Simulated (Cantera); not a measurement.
Mixture: 4.18 % C2H4, 14.8 % O2, 81.1 % N2, equivalence ratio 0.85, at 13.0 bar, adiabatic and at constant volume. Ignition delay is the time to a rise of 400 K.

Model: GRI-Mech 3.0 (53 species, 325 reactions), integrated in Cantera. GRI-Mech 3.0 was tuned for natural gas; its chemistry of ethylene as a main component is partial and can be far from experiment. The pressure lies above the range GRI-Mech 3.0 was tuned for (to about 10 atm).

**Question.** At T0 = 1548 K, what is the delay, and which 7 reactions control it most (d ln τ / d ln k, from doubling and halving each rate constant)?

**Answer.** The delay is 4.19 µs.
```tsv
reaction	d ln τ / d ln k	faster rate
C2H3 + O2 <=> CH2CHO + O	-0.58	shortens it
H + O2 <=> O + OH	-0.55	shortens it
C2H4 + O <=> CH2CHO + H	-0.49	shortens it
C2H4 + O <=> CH3 + HCO	0.41	lengthens it
C2H3 + O2 <=> CH2O + HCO	0.38	lengthens it
HCO + M <=> CO + H + M	-0.23	shortens it
HCO + O2 <=> CO + HO2	0.21	lengthens it
```
